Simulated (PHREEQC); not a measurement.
PHREEQC input (ion-association model, phreeqc.dat):

```
SOLUTION 1
  temp 20
  units mol/kgw
  pH 7 charge
  Cl 0.00264
  Mg 0.0011
  C(4) 3.2e-05
  Na 0.000472
END
```

Output (species under 1e-10 mol/kgw left out):

```
Initial solution 1.

-----------------------------Solution composition------------------------------

	Elements           Molality       Moles

	C(4)              3.200e-05   3.200e-05
	Cl                2.640e-03   2.640e-03
	Mg                1.100e-03   1.100e-03
	Na                4.720e-04   4.720e-04

----------------------------Description of solution----------------------------

                                       pH  =   7.886      Charge balance
                                       pe  =   4.000
    Specific Conductance (µS/cm,  20°C)  = 286
                        Density (g/cm³)  =   0.99831
                               Volume (L)  =   1.00182
                        Activity of water  =   1.000
                 Ionic strength (mol/kgw)  =   3.771e-03
                       Mass of water (kg)  =   1.000e+00
                 Total alkalinity (eq/kg)  =   3.200e-05
                       Total CO2 (mol/kg)  =   3.200e-05
                       Temperature (°C)  =  20.00
                  Electrical balance (eq)  =   3.254e-18
 Percent error, 100*(Cat-|An|)/(Cat+|An|)  =   0.00
                               Iterations  =   5
                                  Total H  = 1.110125e+02
                                  Total O  = 5.550631e+01

----------------------------Distribution of species----------------------------

                                               Log       Log       Log    mole V
   Species          Molality    Activity  Molality  Activity     Gamma  cm³/mol

   OH-             5.623e-07   5.260e-07    -6.250    -6.279    -0.029     -4.30
   H+              1.383e-08   1.301e-08    -7.859    -7.886    -0.026      0.00
   H2O             5.551e+01   9.999e-01     1.744    -0.000     0.000     18.05
C(4)          3.200e-05
   HCO3-           3.060e-05   2.869e-05    -4.514    -4.542    -0.028     24.31
   CO2             8.989e-07   8.997e-07    -6.046    -6.046     0.000     34.19
   MgHCO3+         2.994e-07   2.802e-07    -6.524    -6.552    -0.029      5.35
   CO3-2           1.202e-07   9.285e-08    -6.920    -7.032    -0.112     -5.63
   MgCO3           6.979e-08   6.985e-08    -7.156    -7.156     0.000    -17.08
   NaHCO3          7.335e-09   7.342e-09    -8.135    -8.134     0.000      1.80
   NaCO3-          6.318e-10   5.914e-10    -9.199    -9.228    -0.029     -1.50
Cl            2.640e-03
   Cl-             2.640e-03   2.470e-03    -2.578    -2.607    -0.029     17.93
Mg            1.100e-03
   Mg+2            1.099e-03   8.513e-04    -2.959    -3.070    -0.111    -21.54
   MgHCO3+         2.994e-07   2.802e-07    -6.524    -6.552    -0.029      5.35
   MgOH+           1.598e-07   1.500e-07    -6.796    -6.824    -0.027     (0)
   MgCO3           6.979e-08   6.985e-08    -7.156    -7.156     0.000    -17.08
Na            4.720e-04
   Na+             4.720e-04   4.421e-04    -3.326    -3.354    -0.028     -1.72
   NaHCO3          7.335e-09   7.342e-09    -8.135    -8.134     0.000      1.80
   NaCO3-          6.318e-10   5.914e-10    -9.199    -9.228    -0.029     -1.50

------------------------------Saturation indices-------------------------------

  Phase               SI** log IAP   log K(293 K,   1 atm)

  CO2(g)           -4.64     -6.05   -1.41  CO2
  H2(g)           -23.81    -26.90   -3.09  H2
  H2O(g)           -1.63     -0.00    1.63  H2O
  Halite           -7.53     -5.96    1.57  NaCl
  O2(g)           -37.37    -40.22   -2.85  O2

**For a gas, SI = log10(fugacity). Fugacity = pressure * phi / 1 atm.
  For ideal gases, phi = 1.
```

This is a speciation only: nothing precipitates in the calculation. Rows of some solids may be left out of the saturation table. The pe isn't typed and stays at its default of 4, so the indices of metals, sulfur and redox gases mean little.
